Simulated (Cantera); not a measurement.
An isothermal, constant-pressure homogeneous reactor starts with 0.905 % C₂H₆, 2.79 % O₂, 96.3 % N₂, at 1423 K and 1.97 atm.

Detailed kinetics in Cantera: GRI-Mech 3.0 (53 species, 325 reactions). The temperature is held fixed by assumption; the heat of reaction is taken as removed at once.

One state of this run: x C₂H₆ = <1e-12; x O₂ = 1.42e-6; x N₂O = 3.14e-9; x CH₂CO = <1e-12; x O = 3.04e-7. x: mole fraction; the columns are a selection and need not sum to one.

Which value of t (s) does it belong to?
A. 0.00414
B. 0.141
C. 0.000707
D. 0.0100

D, 0.0100
